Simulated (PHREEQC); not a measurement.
**Reverse-osmosis permeate**

Model water analysis in mg/L, 25 °C, pH 6.04, pe 9.4:

| constituent | mg/L |
|---|---|
| Na | 4.44 |
| K | 1.28 |
| Ca | 3.43 |
| Mg | 4.25 |
| Cl | 11 |
| S(6) as SO4 | 12.5 |
| Alkalinity as HCO3 | 12.1 |
| Cu(2) | 0.0735 |
| Ba | 0.0123 |
| Br | 1.2 |
| Pb | 0.103 |

Valence states are taken as typed.

Computed with PHREEQC (ion-association model, wateq4f.dat).

Each row changes one thing in this solution. This is a speciation only: nothing precipitates in the calculation.

```
case                                             CO2 (mol/kgw)  HCO3- (mol/kgw)  SO4-2 (mol/kgw)  MgSO4 (mol/kgw)  CaSO4 (mol/kgw)  Cu+2 (mol/kgw)  SI of Barite (BaSO4)  SI of Cerrusite (PbCO3)
-----------------------------------------------  -------------  ---------------  ---------------  ---------------  ---------------  --------------  --------------------  -----------------------
as made                                               0.000392         0.000198         0.000125          3.70e-6          1.55e-6         9.78e-7                 -1.13                    -1.38
all concentrations times 2 at the same typed pH       0.000768         0.000394         0.000242          1.26e-5          5.28e-6         1.77e-6                 -0.61                    -0.90
pH from 6.04 to 5.74 at the same alkalinity           0.000786         0.000199         0.000125          3.70e-6          1.55e-6         1.02e-6                 -1.13                    -1.65
Ba from 0.0123 to 0.0369 mg/L                         0.000392         0.000198         0.000125          3.70e-6          1.55e-6         9.78e-7                 -0.66                    -1.38
```
